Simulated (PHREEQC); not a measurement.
Model water analysis in mg/L, 25 °C, pH 6.42, pe -1.9: Na 1.57; K 0.735; Ca 2.42; Mg 0.592; Cl 2.33; S(6) as SO4 0.771; Alkalinity as HCO3 10.8; Ba 0.00456; Sr 0.281; Zn 0.00643; Br 0.011; Fe(2) 0.0185.

Cl is adjusted to close the charge balance.
Valence states are taken as typed.

Model: ion-association model, phreeqc.dat, run in PHREEQC.

Each row changes one thing in this solution. This is a speciation only: nothing precipitates in the calculation.

```csv
case,HCO3- (mol/kgw),CO2 (mol/kgw),CaHCO3+ (mol/kgw),CaSO4 (mol/kgw),MgHCO3+ (mol/kgw),MgSO4 (mol/kgw),SI of Barite (BaSO4),SI of Siderite (FeCO3)
as made,0.000177,0.000148,1.25e-7,7.12e-8,4.61e-8,3.79e-8,-2.81,-3.31
all concentrations times 2 at the same typed pH,0.000353,0.000293,4.80e-7,2.62e-7,1.77e-7,1.39e-7,(withheld),-2.73
temperature from 25 to 20 °C at the same typed pH,0.000177,0.000159,1.15e-7,6.87e-8,(withheld),3.33e-8,(withheld),-3.38
pH from 6.42 to 7.42 at the same alkalinity,0.000176,1.47e-5,1.24e-7,7.12e-8,4.59e-8,3.78e-8,-2.81,-2.31
pH from 6.42 to 6.12 at the same alkalinity,0.000178,0.000296,1.25e-7,7.12e-8,4.63e-8,3.78e-8,-2.81,-3.60
Zn from 0.00643 to 0.0193 mg/L,0.000177,0.000148,1.25e-7,7.12e-8,4.61e-8,3.78e-8,-2.81,-3.31
```

Problem. Fill in the missing entries.

Solution. 
- all concentrations times 2 at the same typed pH, SI of Barite (BaSO4): -2.25
- temperature from 25 to 20 °C at the same typed pH, MgHCO3+ (mol/kgw): 4.53e-8
- temperature from 25 to 20 °C at the same typed pH, SI of Barite (BaSO4): -2.76
